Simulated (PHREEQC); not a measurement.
Sulfide liquor: speciation

Dissolve 0.0044 mol/kgw H2S, 0.00038 mol/kgw NaOH and 0.19 mol/kgw ZnCl2 at 35 °C. Closed to the air; pH follows from the charge balance.

Equilibrium calculation in PHREEQC: ion-association model, phreeqc.dat.

Question: Give the saturation index SI = log(IAP/K) of Sphalerite (ZnS), Halite (NaCl), before anything precipitates. Which could form?

Answer: Sphalerite +4.41; Halite -5.83. Supersaturated: Sphalerite. (pH 2.53.)

A positive SI says that a solid can form, not how fast.
